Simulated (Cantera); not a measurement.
A Cantera script and what it prints.

```python
import numpy as np
import cantera as ct

gas_names = """
    C CF CF2 CF3 CF4 C2 C2F2 C2F4 C3 C4 C5 F F2
""".split()
cond_names = """
    C(gr)
""".split()


def load(file, names, dense=False):
    # The tables refer to 1 bar. Condensed volumes are neglected.
    table = {s.name: s for s in ct.Species.list_from_file(file)}
    out = []
    for n in names:
        d = dict(table[n].input_data)
        d["thermo"] = dict(d["thermo"], **{"reference-pressure": 1e5})
        if dense:
            d["equation-of-state"] = {"model": "constant-volume", "density": "1e6 g/cm^3"}
        out.append(ct.Species.from_dict(d))
    return out


gas = ct.Solution(thermo="ideal-gas", species=load("nasa_gas.yaml", gas_names))
cond = {s.name: ct.Solution(thermo="fixed-stoichiometry", species=[s], name=s.name)
        for s in load("nasa_condensed.yaml", cond_names, dense=True)}
atoms = {
    'CF4': {'C': 1, 'F': 4},
    'F2': {'F': 2},
}
top_T = {'C(gr)': 4500}  # K; cautious upper limits of use, not melting points


def equilibrate(T, P, feed):
    n = {}
    for name, mol in feed.items():
        for a, k in atoms[name].items():
            n[a] = n.get(a, 0.0) + k * mol
    gas.TPX = T, P, n
    mass = sum(n.values()) * gas.mean_molecular_weight
    gas.equilibrate("TP")
    valid = [c for c in cond.values() if c.min_temp <= T <= top_T.get(c.name, c.max_temp)]
    mix = ct.Mixture([(gas, mass / gas.mean_molecular_weight)] + [(c, 0.0) for c in valid])
    mix.T, mix.P = T, P
    mix.equilibrate("TP", solver="vcs", rtol=1e-11, max_steps=5000)
    return mix


results = []
feed = {'CF4': 1, 'F2': 0.096}  # mol
P = 520  # Pa
for T in [2750, 2825, 2900, 2975, 3050, 3125, 3200, 3275]:
    mix = equilibrate(T, P, feed)
    results.append((T, P, feed, dict(zip(mix.species_names, mix.species_moles))))

top = {s: max(r[3][s] / sum(r[3][g] for g in gas_names) for r in results) for s in gas_names}
cols = sorted((s for s in top if top[s] > 1e-05), key=lambda s: -top[s])[:7]
seen = [c for c in cond_names if any(r[3].get(c, 0) > 1e-12 for r in results)]
print("log10 of partial pressures in bar; condensed amounts in mol")
print(f"{'T/K':>10s}" + "".join(f"{s[:9]:>10s}" for s in cols + seen))
for T, P, feed, n in results:
    ng = sum(n[g] for g in gas_names)
    print(f"{T:10.4g}" + "".join(f"{np.log10(max(n[s] / ng * P / 1e5, 1e-99)):10.3f}" for s in cols)
          + "".join(f"{n.get(c, 0):10.4g}" for c in seen))
```

It prints:

```
log10 of partial pressures in bar; condensed amounts in mol
       T/K         F       CF2        CF        C3         C        C2        C5     C(gr)
      2750    -2.353    -3.344    -3.538    -4.773    -5.423    -5.787    -6.869    0.4024
      2825    -2.348    -3.518    -3.453    -4.368    -5.063    -5.377    -6.350     0.381
      2900    -2.352    -3.701    -3.382    -3.985    -4.723    -4.987    -5.859    0.2257
      2975    -2.357    -3.916    -3.354    -3.733    -4.436    -4.692    -5.578         0
      3050    -2.353    -4.173    -3.389    -3.709    -4.236    -4.554    -5.669         0
      3125    -2.350    -4.427    -3.430    -3.706    -4.051    -4.437    -5.788         0
      3200    -2.349    -4.679    -3.478    -3.720    -3.881    -4.336    -5.931         0
      3275    -2.350    -4.928    -3.531    -3.753    -3.725    -4.253    -6.098         0
```

Cantera equilibrium calculation (NASA polynomials, part measured and part estimated; ideal gas, pure solids and liquids).
